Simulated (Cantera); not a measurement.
## Cu + NH₃ + CO (metals in furnace atmospheres)

Charge: 1 mol Cu, 4.2 mol NH₃, 0.82 mol CO, equilibrated at 33.0 Pa.

These are equilibrium values from Cantera (NASA tables, ideal gas, pure condensed phases), not measurements of a reactor. Candidate condensed phases: C, C₆H₆, C₇H₈, C₈H₁₈, Cu, CuO, Cu(OH)₂, Cu₂O, H₂O; 139 gas species. Kinetics and transport are ignored.

From 827 °C to 1052 °C the condensed part is Cu(s). From 1127 °C to 1277 °C the condensed part is Cu(l). From 1352 °C to 1427 °C nothing is condensed. The main Cu-bearing gas is Cu throughout.

| T (°C) | x H₂ | x N₂ | x Cu | x CO | x H | x Cu₂ | n Cu(s) | n Cu(l) |
|---|---|---|---|---|---|---|---|---|
| 827 | 0.683 | 0.228 | 1.80e-6 | 0.0889 | 1.18e-6 | 1.44e-11 | 1.000 | 0 |
| 902 | 0.683 | 0.228 | 1.83e-5 | 0.0889 | 5.58e-6 | 3.88e-10 | 1.000 | 0 |
| 977 | 0.683 | 0.228 | 0.000140 | 0.0889 | 2.20e-5 | 6.94e-9 | 0.999 | 0 |
| 1052 | 0.683 | 0.228 | 0.000851 | 0.0889 | 7.44e-5 | 8.87e-8 | 0.992 | 0 |
| 1127 | 0.680 | 0.227 | 0.00409 | 0.0886 | 0.000221 | 7.98e-7 | 0 | 0.962 |
| 1202 | 0.672 | 0.224 | 0.0162 | 0.0875 | 0.000585 | 5.40e-6 | 0 | 0.848 |
| 1277 | 0.644 | 0.215 | 0.0562 | 0.0839 | 0.00139 | 3.01e-5 | 0 | 0.449 |
| 1352 | 0.614 | 0.205 | 0.0976 | 0.0801 | 0.00304 | 4.52e-5 | 0 | 0 |
| 1427 | 0.611 | 0.205 | 0.0975 | 0.0800 | 0.00634 | 2.39e-5 | 0 | 0 |
x: gas mole fraction; n: condensed amount in mol.
